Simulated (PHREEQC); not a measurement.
PHREEQC input (ion-association model, wateq4f.dat):

```
PHASES
  Fix_H+
    H+ = H+
    -log_k 0
SOLUTION 1
  temp 25
  units mol/kgw
  pH 7 charge
  Cl 0.1
  Na 0.1
END
SELECTED_OUTPUT 1
  -reset false
  -pH true
  -pe true
  -ionic_strength true
  -water true
  -totals Cl Na Si
  -molalities H+ Cl- Na+ H4SiO4 H3SiO4- H2SiO4-2 O2 OH-
  -equilibrium_phases Quartz
  -saturation_indices Chalcedony Halite
PRINT
  -reset false
USE solution 1
EQUILIBRIUM_PHASES 1
  Fix_H+ -5 HCl 10
    -force_equality true
  Quartz 0 0.01
  O2(g) -0.68 10
END
# ... the last block is repeated for the other 20 points of pH, with NaOH or the acid as the point needs
```

Selected output (columns that matter, 21 of 21 rows; pH added in front):

```
pH	mu	Cl	Na	Si	m_H+	m_Cl-	m_Na+	m_H4SiO4	m_H3SiO4-	m_OH-	Quartz	si_Halite
5	0.10001	0.10001	0.1	0.00010154	1.2116e-05	0.10001	0.1	0.00010154	1.9917e-09	1.31e-09	0.0098985	-3.8052
5.25	0.10001	0.10001	0.1	0.00010154	6.8133e-06	0.10001	0.1	0.00010154	3.5417e-09	2.3295e-09	0.0098985	-3.8052
5.5	0.1	0.1	0.1	0.00010154	3.8314e-06	0.1	0.1	0.00010154	6.2982e-09	4.1426e-09	0.0098985	-3.8052
5.75	0.1	0.1	0.1	0.00010155	2.1545e-06	0.1	0.1	0.00010154	1.12e-08	7.3666e-09	0.0098985	-3.8052
6	0.1	0.1	0.1	0.00010156	1.2116e-06	0.1	0.1	0.00010154	1.9917e-08	1.31e-08	0.0098984	-3.8052
6.25	0.1	0.1	0.1	0.00010157	6.8133e-07	0.1	0.1	0.00010154	3.5417e-08	2.3295e-08	0.0098984	-3.8052
6.5	0.1	0.1	0.1	0.0001016	3.8314e-07	0.1	0.1	0.00010154	6.2982e-08	4.1426e-08	0.0098984	-3.8052
6.75	0.1	0.1	0.1	0.00010165	2.1545e-07	0.1	0.1	0.00010154	1.12e-07	7.3666e-08	0.0098984	-3.8052
7	0.1	0.1	0.1	0.00010174	1.2116e-07	0.1	0.1	0.00010154	1.9917e-07	1.31e-07	0.0098983	-3.8052
7.25	0.1	0.1	0.1	0.00010189	6.8133e-08	0.1	0.1	0.00010154	3.5417e-07	2.3295e-07	0.0098981	-3.8052
7.5	0.1	0.1	0.1	0.00010217	3.8314e-08	0.1	0.1	0.00010154	6.2982e-07	4.1426e-07	0.0098978	-3.8052
7.75	0.1	0.1	0.1	0.00010266	2.1545e-08	0.1	0.1	0.00010154	1.12e-06	7.3666e-07	0.0098973	-3.8052
8	0.1	0.1	0.1	0.00010353	1.2116e-08	0.1	0.1	0.00010154	1.9917e-06	1.31e-06	0.0098965	-3.8052
8.25	0.10001	0.1	0.10001	0.00010508	6.8133e-09	0.1	0.10001	0.00010154	3.5417e-06	2.3295e-06	0.0098949	-3.8052
8.5	0.10001	0.1	0.10001	0.00010784	3.8314e-09	0.1	0.10001	0.00010154	6.2982e-06	4.1426e-06	0.0098922	-3.8052
8.75	0.10002	0.1	0.10002	0.00011274	2.1546e-09	0.1	0.10002	0.00010154	1.12e-05	7.3667e-06	0.0098873	-3.8052
9	0.10003	0.1	0.10003	0.00012146	1.2116e-09	0.1	0.10003	0.00010154	1.9917e-05	1.31e-05	0.0098785	-3.8051
9.25	0.10006	0.1	0.10006	0.00013696	6.8135e-10	0.1	0.10006	0.00010154	3.5419e-05	2.3297e-05	0.009863	-3.805
9.5	0.1001	0.1	0.1001	0.00016455	3.8316e-10	0.1	0.1001	0.00010153	6.2987e-05	4.143e-05	0.0098355	-3.8048
9.75	0.10019	0.1	0.10019	0.00021363	2.1547e-10	0.1	0.10019	0.00010153	0.00011202	7.3679e-05	0.0097864	-3.8045
10	0.10033	0.1	0.10033	0.00030102	1.2118e-10	0.1	0.10033	0.00010153	0.00019922	0.00013104	0.009699	-3.804
```

Complexes and solids missing from the database can't appear.
